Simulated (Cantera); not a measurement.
Ignition delay

Mixture: C2H4 : O2 : N2 = 1 : 5.88 : 25.3 (molar parts), equivalence ratio 0.51, at 220000 Pa, adiabatic and at constant pressure. Ignition delay is the time to a rise of 400 K.

Detailed kinetics in Cantera: GRI-Mech 3.0 (53 species, 325 reactions). GRI-Mech 3.0 was tuned for natural gas; its chemistry of ethylene as a main component is partial and can be far from experiment.

```json
[
 {"T0 (K)": "1198", "delay (ms)": "0.476"},
 {"T0 (K)": "1298", "delay (ms)": "0.0850"},
 {"T0 (K)": "1398", "delay (ms)": "0.0389"},
 {"T0 (K)": "1498", "delay (ms)": "0.0231"},
 {"T0 (K)": "1598", "delay (ms)": "0.0155"},
 {"T0 (K)": "1698", "delay (ms)": "0.0112"},
 {"T0 (K)": "1798", "delay (ms)": "0.00844"},
 {"T0 (K)": "1898", "delay (ms)": "0.00661"}
]
```

| Property | Result |
|---|---|
| apparent activation energy between 1698 and 1898 K | 70 kJ/mol |
